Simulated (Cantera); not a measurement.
Cantera run:

```python
import numpy as np
import cantera as ct

gas_names = [...]  # 87 gases of nasa_gas.yaml made of C, H, Si
cond_names = """
    C(gr) C6H6(L) C7H8(L) C8H18(L),n-octa Si(cr) Si(L) SiC(b)
""".split()


# ... load() reads the species with a 1 bar reference pressure and builds the phases ...
atoms = {
    'CH3SiH3': {'C': 1, 'H': 6, 'Si': 1},
    'C2H4': {'C': 2, 'H': 4},
    'H2': {'H': 2},
}
top_T = {'C(gr)': 4500, 'SiC(b)': 3050}  # K; cautious upper limits of use, not melting points


# ... equilibrate(T, P, feed) seeds the gas with the atoms and calls Mixture.equilibrate('TP', solver="vcs", rtol=1e-11, max_steps=5000) ...
results = []
P = 870  # Pa
for T in [1148, 1198, 1248, 1298, 1348, 1398, 1448, 1498, 1548, 1598, 1648, 1698, 1748]:
    for m in [130, 170, 210, 270, 350, 450, 580, 750]:
        feed = {'CH3SiH3': 1, 'C2H4': 0.063, 'H2': m}  # mol
        mix = equilibrate(T, P, feed)
        results.append((T, P, feed, dict(zip(mix.species_names, mix.species_moles))))

for T, P, feed, n in results:
    print(f"{T:7g} {feed['H2']:10.4g}  " + (" + ".join(c for c in cond_names if n.get(c, 0) > 1e-12) or "gas only"))
```

Output:

```
   1148        130  C(gr) + SiC(b)
   1148        170  C(gr) + SiC(b)
   1148        210  C(gr) + SiC(b)
   1148        270  C(gr) + SiC(b)
   1148        350  C(gr) + SiC(b)
   1148        450  C(gr) + SiC(b)
   1148        580  C(gr) + SiC(b)
   1148        750  SiC(b)
   1198        130  C(gr) + SiC(b)
   1198        170  C(gr) + SiC(b)
   1198        210  C(gr) + SiC(b)
   1198        270  C(gr) + SiC(b)
   1198        350  C(gr) + SiC(b)
   1198        450  C(gr) + SiC(b)
   1198        580  C(gr) + SiC(b)
   1198        750  C(gr) + SiC(b)
   1248        130  C(gr) + SiC(b)
   1248        170  C(gr) + SiC(b)
   1248        210  C(gr) + SiC(b)
   1248        270  C(gr) + SiC(b)
   1248        350  C(gr) + SiC(b)
   1248        450  C(gr) + SiC(b)
   1248        580  C(gr) + SiC(b)
   1248        750  C(gr) + SiC(b)
   1298        130  C(gr) + SiC(b)
   1298        170  C(gr) + SiC(b)
   1298        210  C(gr) + SiC(b)
   1298        270  C(gr) + SiC(b)
   1298        350  C(gr) + SiC(b)
   1298        450  C(gr) + SiC(b)
   1298        580  C(gr) + SiC(b)
   1298        750  C(gr) + SiC(b)
   1348        130  C(gr) + SiC(b)
   1348        170  C(gr) + SiC(b)
   1348        210  C(gr) + SiC(b)
   1348        270  C(gr) + SiC(b)
   1348        350  C(gr) + SiC(b)
   1348        450  C(gr) + SiC(b)
   1348        580  C(gr) + SiC(b)
   1348        750  C(gr) + SiC(b)
   1398        130  C(gr) + SiC(b)
   1398        170  C(gr) + SiC(b)
   1398        210  C(gr) + SiC(b)
   1398        270  C(gr) + SiC(b)
   1398        350  C(gr) + SiC(b)
   1398        450  C(gr) + SiC(b)
   1398        580  C(gr) + SiC(b)
   1398        750  C(gr) + SiC(b)
   1448        130  C(gr) + SiC(b)
   1448        170  C(gr) + SiC(b)
   1448        210  C(gr) + SiC(b)
   1448        270  C(gr) + SiC(b)
   1448        350  C(gr) + SiC(b)
   1448        450  C(gr) + SiC(b)
   1448        580  C(gr) + SiC(b)
   1448        750  C(gr) + SiC(b)
   1498        130  C(gr) + SiC(b)
   1498        170  C(gr) + SiC(b)
   1498        210  C(gr) + SiC(b)
   1498        270  C(gr) + SiC(b)
   1498        350  C(gr) + SiC(b)
   1498        450  C(gr) + SiC(b)
   1498        580  C(gr) + SiC(b)
   1498        750  C(gr) + SiC(b)
   1548        130  C(gr) + SiC(b)
   1548        170  C(gr) + SiC(b)
   1548        210  C(gr) + SiC(b)
   1548        270  C(gr) + SiC(b)
   1548        350  C(gr) + SiC(b)
   1548        450  C(gr) + SiC(b)
   1548        580  C(gr) + SiC(b)
   1548        750  C(gr) + SiC(b)
   1598        130  C(gr) + SiC(b)
   1598        170  C(gr) + SiC(b)
   1598        210  C(gr) + SiC(b)
   1598        270  C(gr) + SiC(b)
   1598        350  C(gr) + SiC(b)
   1598        450  C(gr) + SiC(b)
   1598        580  C(gr) + SiC(b)
   1598        750  C(gr) + SiC(b)
   1648        130  C(gr) + SiC(b)
   1648        170  C(gr) + SiC(b)
   1648        210  C(gr) + SiC(b)
   1648        270  C(gr) + SiC(b)
   1648        350  C(gr) + SiC(b)
   1648        450  C(gr) + SiC(b)
   1648        580  C(gr) + SiC(b)
   1648        750  C(gr) + SiC(b)
   1698        130  C(gr) + SiC(b)
   1698        170  C(gr) + SiC(b)
   1698        210  C(gr) + SiC(b)
   1698        270  C(gr) + SiC(b)
   1698        350  C(gr) + SiC(b)
   1698        450  C(gr) + SiC(b)
   1698        580  C(gr) + SiC(b)
   1698        750  C(gr) + SiC(b)
   1748        130  C(gr) + SiC(b)
   1748        170  C(gr) + SiC(b)
   1748        210  C(gr) + SiC(b)
   1748        270  C(gr) + SiC(b)
   1748        350  C(gr) + SiC(b)
   1748        450  C(gr) + SiC(b)
   1748        580  SiC(b)
   1748        750  SiC(b)
```

Equilibrium computed with Cantera from the NASA thermochemical tables; the gas is ideal and each condensed phase is pure. The feed counts by its element totals alone.
